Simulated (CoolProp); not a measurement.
The fluid at 278.9 K and 0.584 MPa is compressed adiabatically to 1.6 MPa with isentropic efficiency 0.75. The same conditions are run with several fluids, on thermodynamics alone (safety and materials aside).

The numbers come from the reference Helmholtz-energy equation of state of each fluid (R410A: Lemmon 2003; hydrogen chloride: Thol 2018; dry air: Lemmon 2000; CF4 (R14): Platzer 1990; CHF3 (R23): Penoncello 2003) in CoolProp. The equations of Platzer and Polt are older, rougher fits. Blends and air are pseudo-pure fits.

```tsv
fluid	work (kJ/kg)	final temperature (K)	final density (kg/m³)
R410A	40.5	337.4	…
hydrogen chloride	…	…	18.3
dry air	125	402.8	13.8
CF4 (R14)	36.8	334.6	52.5
CHF3 (R23)	45.2	345.2	42.2
```

**Question.** Complete the blanks.

**Answer.** 
- R410A, final density (kg/m³): 48.3
- hydrogen chloride, work (kJ/kg): 94.5
- hydrogen chloride, final temperature (K): 399.5
